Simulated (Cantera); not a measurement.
**Premixed flame**

A freely propagating, adiabatic, planar premixed flame of C2H6 : O2 : N2 = 1 : 3.5 : 13.2 (molar parts), unburnt at 650 K and 1.00 bar; multicomponent transport, grid criteria slope 0.08 and curve 0.16, no radiation.

Model: GRI-Mech 3.0 (53 species, 325 reactions), integrated in Cantera. Burning velocities carry a grid error of a few per cent, more on coarse grids.

| z (mm) | T (K) | u (m/s) | x C2H6 | x O2 | x HCO | x CH2CO | x C2H | x NO |
|---|---|---|---|---|---|---|---|---|
| -0.853 | 650 | 1.63 | 0.0564 | 0.198 | <1e-8 | <1e-8 | <1e-8 | <1e-8 |
| -0.569 | 652 | 1.64 | 0.0563 | 0.197 | <1e-8 | 1.56e-7 | <1e-8 | <1e-8 |
| -0.427 | 657 | 1.66 | 0.0561 | 0.196 | <1e-8 | 8.78e-7 | <1e-8 | 1.49e-8 |
| -0.284 | 696 | 1.77 | 0.0551 | 0.191 | <1e-8 | 1.02e-5 | <1e-8 | 1.12e-7 |
| -0.142 | 1009 | 2.62 | 0.0421 | 0.162 | 8.69e-7 | 0.000232 | <1e-8 | 1.59e-6 |
| -0.0711 | 1404 | 3.74 | 0.0194 | 0.121 | 2.58e-5 | 0.000789 | 4.39e-8 | 4.58e-6 |
| 0 | 1800 | 4.89 | 0.00150 | 0.0733 | 0.000108 | 0.000943 | 2.43e-6 | 1.03e-5 |
| 0.0711 | 1970 | 5.37 | 7.05e-6 | 0.0439 | 3.44e-5 | 0.000215 | 2.14e-6 | 1.86e-5 |
| 0.142 | 2014 | 5.47 | <1e-8 | 0.0324 | 2.43e-6 | 1.57e-5 | 1.45e-7 | 2.48e-5 |
| 0.284 | 2060 | 5.56 | <1e-8 | 0.0258 | 9.62e-8 | 4.88e-8 | <1e-8 | 3.13e-5 |
| 0.569 | 2119 | 5.69 | <1e-8 | 0.0225 | 6.42e-8 | <1e-8 | <1e-8 | 4.01e-5 |
| 1.14 | 2194 | 5.86 | <1e-8 | 0.0199 | 4.13e-8 | <1e-8 | <1e-8 | 5.66e-5 |
| 2.28 | 2276 | 6.05 | <1e-8 | 0.0170 | 2.31e-8 | <1e-8 | <1e-8 | 8.93e-5 |
x: mole fraction of selected species; z is measured from the peak of heat release.

```json
{
 "laminar_burning_velocity": "163 cm/s",
 "thermal_thickness": "0.284 mm",
 "peak x(HCO)": "0.000108",
 "peak x(CH2CO)": "0.00107",
 "peak x(C2H)": "3.69e-6",
 "grid_points": "148"
}
```
